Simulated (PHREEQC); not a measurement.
Part of a PHREEQC output (ion-association model, wateq4f.dat) (species under 1e-09 mol/kgw left out):

```
Initial solution 1.

-----------------------------Solution composition------------------------------

	Elements           Molality       Moles

	Al                1.800e-03   1.800e-03
	B                 2.400e-04   2.400e-04
	Ca                1.300e-04   1.300e-04
	Cl                5.400e-03   5.400e-03
	Cu(2)             1.200e-04   1.200e-04
	F                 9.600e-04   9.600e-04
	S(6)              1.300e-04   1.300e-04

----------------------------Description of solution----------------------------

                                       pH  =   3.179      Charge balance
                                       pe  =   4.000
                        Activity of water  =   1.000
                 Ionic strength (mol/kgw)  =   9.202e-03
                       Mass of water (kg)  =   1.000e+00
                 Total alkalinity (eq/kg)  =  -7.200e-04
                       Temperature (°C)  =  20.00
                  Electrical balance (eq)  =   1.138e-11
 Percent error, 100*(Cat-|An|)/(Cat+|An|)  =   0.00
                               Iterations  =  12
                                  Total H  = 1.110139e+02
                                  Total O  = 5.550746e+01

----------------------------Distribution of species----------------------------

                                               Log       Log       Log    mole V
   Species          Molality    Activity  Molality  Activity     Gamma  cm³/mol

   H+              7.229e-04   6.626e-04    -3.141    -3.179    -0.038      0.00
   H2O             5.551e+01   9.999e-01     1.744    -0.000     0.000     18.05
Al            1.800e-03
   AlF+2           8.588e-04   5.861e-04    -3.066    -3.232    -0.166     (0)
   Al+3            8.276e-04   3.780e-04    -3.082    -3.423    -0.340     (0)
   AlSO4+          5.715e-05   5.183e-05    -4.243    -4.285    -0.043     (0)
   AlF2+           5.032e-05   4.573e-05    -4.298    -4.340    -0.041     (0)
   AlOH+2          5.975e-06   4.078e-06    -5.224    -5.390    -0.166     (0)
   AlF3            9.138e-08   9.157e-08    -7.039    -7.038     0.001     (0)
   Al(SO4)2-       8.176e-08   7.413e-08    -7.087    -7.130    -0.043     (0)
   Al(OH)2+        3.384e-08   3.076e-08    -7.471    -7.512    -0.041     (0)
   AlHSO4+2        4.338e-09   2.923e-09    -8.363    -8.534    -0.171     (0)
B             2.400e-04
   H3BO3           2.400e-04   2.405e-04    -3.620    -3.619     0.001     (0)
Ca            1.300e-04
   Ca+2            1.292e-04   8.814e-05    -3.889    -4.055    -0.166     (0)
   CaSO4           7.750e-07   7.767e-07    -6.111    -6.110     0.001     (0)
   CaHSO4+         3.136e-09   2.841e-09    -8.504    -8.546    -0.043     (0)
Cl            5.400e-03
   Cl-             5.399e-03   4.884e-03    -2.268    -2.311    -0.044     (0)
   CuCl+           9.195e-07   8.326e-07    -6.036    -6.080    -0.043     (0)
   CuCl2           2.063e-09   2.067e-09    -8.686    -8.685     0.001     (0)
Cu(2)         1.200e-04
   Cu+2            1.183e-04   8.126e-05    -3.927    -4.090    -0.163     (0)
   CuCl+           9.195e-07   8.326e-07    -6.036    -6.080    -0.043     (0)
   CuSO4           7.403e-07   7.419e-07    -6.131    -6.130     0.001     (0)
   CuCl2           2.063e-09   2.067e-09    -8.686    -8.685     0.001     (0)
   CuOH+           1.354e-09   1.226e-09    -8.868    -8.911    -0.043     (0)
F             9.600e-04
   AlF+2           8.588e-04   5.861e-04    -3.066    -3.232    -0.166     (0)
   AlF2+           5.032e-05   4.573e-05    -4.298    -4.340    -0.041     (0)
   F-              1.768e-07   1.599e-07    -6.753    -6.796    -0.044     (0)
   HF              1.450e-07   1.453e-07    -6.839    -6.838     0.001     (0)
   AlF3            9.138e-08   9.157e-08    -7.039    -7.038     0.001     (0)
S(6)          1.300e-04
   SO4-2           6.820e-05   4.632e-05    -4.166    -4.334    -0.168     (0)
   AlSO4+          5.715e-05   5.183e-05    -4.243    -4.285    -0.043     (0)
   HSO4-           2.957e-06   2.682e-06    -5.529    -5.572    -0.043     (0)
   CaSO4           7.750e-07   7.767e-07    -6.111    -6.110     0.001     (0)
   CuSO4           7.403e-07   7.419e-07    -6.131    -6.130     0.001     (0)
   Al(SO4)2-       8.176e-08   7.413e-08    -7.087    -7.130    -0.043     (0)
   AlHSO4+2        4.338e-09   2.923e-09    -8.363    -8.534    -0.171     (0)
   CaHSO4+         3.136e-09   2.841e-09    -8.504    -8.546    -0.043     (0)

------------------------------Saturation indices-------------------------------

  Phase               SI** log IAP   log K(293 K,   1 atm)

  Al(OH)3(a)       -5.02      6.11   11.13  Al(OH)3
  Antlerite       -12.18     -3.89    8.29  Cu3(OH)4SO4
  Atacamite        -8.53     -0.96    7.57  Cu2(OH)3Cl
  Basaluminite     -8.94     13.76   22.70  Al4(OH)10SO4
  Boehmite         -2.82      6.11    8.94  AlOOH
  Brochantite     -16.96     -1.62   15.34  Cu4(OH)6SO4
  Chalcanthite     -5.77     -8.42   -2.66  CuSO4:5H2O
  Cu(OH)2          -6.56      2.27    8.83  Cu(OH)2
  CuF2            -17.23    -17.68   -0.45  CuF2
  CuF2:2H2O       -13.18    -17.68   -4.50  CuF2:2H2O
  CuOCuSO4        -18.13     -6.16   11.97  CuO:CuSO4
  CuSO4           -11.66     -8.42    3.24  CuSO4
  Diaspore         -1.07      6.11    7.19  AlOOH
  Fluorite         -6.99    -17.65  -10.66  CaF2
  Gibbsite         -2.28      6.11    8.40  Al(OH)3
  Gypsum           -3.81     -8.39   -4.58  CaSO4:2H2O
  H2(g)           -14.36    -17.49   -3.13  H2
  H2O(g)           -1.64     -0.00    1.64  H2O
  Jurbanite        -1.35     -4.58   -3.23  AlOHSO4
  Langite         -18.91     -1.62   17.29  Cu4(OH)6SO4:H2O
  Melanothallite  -12.60     -8.71    3.88  CuCl2
  O2(g)           -56.20    -59.05   -2.85  O2
  Portlandite     -20.89      2.30   23.19  Ca(OH)2
  Tenorite         -5.54      2.27    7.81  CuO

**For a gas, SI = log10(fugacity). Fugacity = pressure * phi / 1 atm.
  For ideal gases, phi = 1.
```

Problem. What share of the S does its main species hold, and what mean charge does dissolved S carry?

Solution. SO4-2 holds 52 % of the S; over all its species the charge per S is -0.63.

No solid was allowed to form. Real BF4- forms and hydrolyses slowly; the run takes it at equilibrium. Fluoro complexes past AlF4- and FeF3 are missing from the database. Rows of some solids may be left out of the saturation table. The pe isn't typed and stays at its default of 4, so the indices of metals, sulfur and redox gases mean little.
